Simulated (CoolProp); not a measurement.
A single-stage vapour-compression cycle with R1234ze(Z): evaporating at 282.15 K (dew point), condensing at 313.15 K (bubble point), superheat 10 K, subcooling 5 K, compressor efficiency 0.9, no pressure losses. Each further row changes one setting.

The numbers come from the reference Helmholtz-energy equation of state, Akasaka 2019 in CoolProp.

```csv
case,cooling COP,pressure ratio,discharge temperature (K),refrigerating effect (kJ/kg),volumetric capacity (kJ/m³)
as stated,7.57,2.94,326.9,191,922
evaporating temperature 287.15 K,9.34,2.43,325.9,…,1130
condensing temperature 308.15 K,…,2.51,…,197,954
subcooling 10 K,…,2.94,326.9,197,954
superheat 20 K,…,2.94,336.9,…,927
compressor efficiency 0.8,6.72,2.94,330.2,191,922
```

What belongs in the gaps?


- evaporating temperature 287.15 K, refrigerating effect (kJ/kg): 195
- condensing temperature 308.15 K, cooling COP: 9.19
- condensing temperature 308.15 K, discharge temperature (K): 321.6
- subcooling 10 K, cooling COP: 7.82
- superheat 20 K, cooling COP: 7.60
- superheat 20 K, refrigerating effect (kJ/kg): 200
